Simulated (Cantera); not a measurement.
Mixture: C₂H₄ : O₂ : N₂ = 1 : 1.76 : 6.64 (molar parts), equivalence ratio 1.7, at 233 Torr, adiabatic and at constant volume. Ignition delay is the time to a rise of 400 K.

Computed with Cantera and GRI-Mech 3.0 (53 species, 325 reactions). GRI-Mech 3.0 was tuned for natural gas; its chemistry of ethylene as a main component is partial and can be far from experiment.

### Question
What does this change do: pressure from 233 Torr to 495 Torr?

### Answer
```
quantity                                               before      after
--------------------------------------------------  ---------  ---------
delay at 1025 K                                       87.7 ms    0.130 s
delay at 1125 K                                       2.84 ms    3.65 ms
delay at 1225 K                                      0.447 ms   0.320 ms
delay at 1325 K                                      0.192 ms   0.104 ms
delay at 1425 K                                      0.110 ms    55.2 µs
delay at 1525 K                                       71.5 µs    34.9 µs
delay at 1625 K                                       50.4 µs    24.3 µs
apparent activation energy between 1425 and 1625 K  75 kJ/mol  79 kJ/mol
```
